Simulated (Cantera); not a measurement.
Cantera run:

```python
import numpy as np
import cantera as ct

gas_names = """
    C CCL CCL2 CCL3 CCL4 CH CHCL CHCL3 CH2 CH2CL2 CH3 CH3CL CH4 C2 C2CL2 C2CL4 C2CL6 C2H C2HCL
    C2H2,acetylene C2H2,vinylidene C2H3,vinyl C2H4 C2H5 C2H6 C3 C3H3,propargyl C3H4,allene C3H4,propyne
    C3H4,cyclo- C3H5,allyl C3H6,propylene C3H6,cyclo- C3H7,n-propyl C3H7,i-propyl C3H8 C4 C4H2
    C4H4,1,3-cyclo- C4H6,butadiene C4H6,2-butyne C4H6,cyclo- C4H8,1-butene C4H8,cis2-buten
    C4H8,tr2-butene C4H8,isobutene C4H8,cyclo- C4H9,n-butyl C4H9,i-butyl C4H9,s-butyl C4H9,t-butyl
    C4H10,isobutane C4H10,n-butane C5 C5H6,1,3cyclo- C5H8,cyclo- C5H10,1-pentene C5H10,cyclo-
    C5H11,pentyl C5H11,t-pentyl C5H12,n-pentane C5H12,i-pentane CH3C(CH3)2CH3 C6H2 C6H5,phenyl C6H6
    C6H10,cyclo- C6H12,1-hexene C6H12,cyclo- C6H13,n-hexyl C7H7,benzyl C7H8 C7H14,1-heptene
    C7H15,n-heptyl C7H16,n-heptane C8H8,styrene C8H10,ethylbenz C8H16,1-octene C8H17,n-octyl
    C8H18,isooctane C8H18,n-octane C9H19,n-nonyl C10H8,naphthale C10H21,n-decyl C12H9,o-bipheny
    C12H10,bipheny CL CL2 H HCL H2
""".split()
cond_names = """
    C(gr) C6H6(L) C7H8(L) C8H18(L),n-octa
""".split()


def load(file, names, dense=False):
    # The tables refer to 1 bar. Condensed volumes are neglected.
    table = {s.name: s for s in ct.Species.list_from_file(file)}
    out = []
    for n in names:
        d = dict(table[n].input_data)
        d["thermo"] = dict(d["thermo"], **{"reference-pressure": 1e5})
        if dense:
            d["equation-of-state"] = {"model": "constant-volume", "density": "1e6 g/cm^3"}
        out.append(ct.Species.from_dict(d))
    return out


gas = ct.Solution(thermo="ideal-gas", species=load("nasa_gas.yaml", gas_names))
cond = {s.name: ct.Solution(thermo="fixed-stoichiometry", species=[s], name=s.name)
        for s in load("nasa_condensed.yaml", cond_names, dense=True)}
atoms = {
    'CCl4': {'C': 1, 'CL': 4},
    'HCl': {'H': 1, 'CL': 1},
}
top_T = {'C(gr)': 4500}  # K; cautious upper limits of use, not melting points


def equilibrate(T, P, feed):
    n = {}
    for name, mol in feed.items():
        for a, k in atoms[name].items():
            n[a] = n.get(a, 0.0) + k * mol
    gas.TPX = T, P, n
    mass = sum(n.values()) * gas.mean_molecular_weight
    gas.equilibrate("TP")
    valid = [c for c in cond.values() if c.min_temp <= T <= top_T.get(c.name, c.max_temp)]
    mix = ct.Mixture([(gas, mass / gas.mean_molecular_weight)] + [(c, 0.0) for c in valid])
    mix.T, mix.P = T, P
    mix.equilibrate("TP", solver="vcs", rtol=1e-11, max_steps=5000)
    return mix


results = []
feed = {'CCl4': 1, 'HCl': 0.47}  # mol
P = 230  # Pa
for T in [1650, 1800, 1950, 2100, 2250, 2400, 2550, 2700, 2850]:
    mix = equilibrate(T, P, feed)
    results.append((T, P, feed, dict(zip(mix.species_names, mix.species_moles))))

top = {s: max(r[3][s] / sum(r[3][g] for g in gas_names) for r in results) for s in gas_names}
cols = sorted((s for s in top if top[s] > 0.0001), key=lambda s: -top[s])[:5]
seen = [c for c in cond_names if any(r[3].get(c, 0) > 1e-12 for r in results)]
print("log10 of partial pressures in bar; condensed amounts in mol")
print(f"{'T/K':>10s}" + "".join(f"{s[:9]:>10s}" for s in cols + seen))
for T, P, feed, n in results:
    ng = sum(n[g] for g in gas_names)
    print(f"{T:10.4g}" + "".join(f"{np.log10(max(n[s] / ng * P / 1e5, 1e-99)):10.3f}" for s in cols)
          + "".join(f"{n.get(c, 0):10.4g}" for c in seen))
```

Result:

```
log10 of partial pressures in bar; condensed amounts in mol
       T/K        CL       HCL       CL2         H        C3     C(gr)
      1650    -2.727    -3.587    -3.785    -9.049   -15.117         1
      1800    -2.696    -3.609    -4.391    -7.921   -12.941         1
      1950    -2.689    -3.615    -4.944    -6.932   -11.106         1
      2100    -2.687    -3.618    -5.427    -6.076    -9.540         1
      2250    -2.687    -3.627    -5.849    -5.339    -8.187    0.9999
      2400    -2.686    -3.662    -6.218    -4.720    -7.008    0.9992
      2550    -2.685    -3.765    -6.543    -4.245    -5.973     0.992
      2700    -2.685    -3.978    -6.836    -3.942    -5.056    0.9353
      2850    -2.697    -4.305    -7.120    -3.795    -4.238    0.5621
```

Method: chemical equilibrium by Gibbs-energy minimisation in Cantera with the NASA 1993 tables (ideal gas, pure condensed phases). The tables' values for CCl are old estimates; treat these amounts as uncertain.
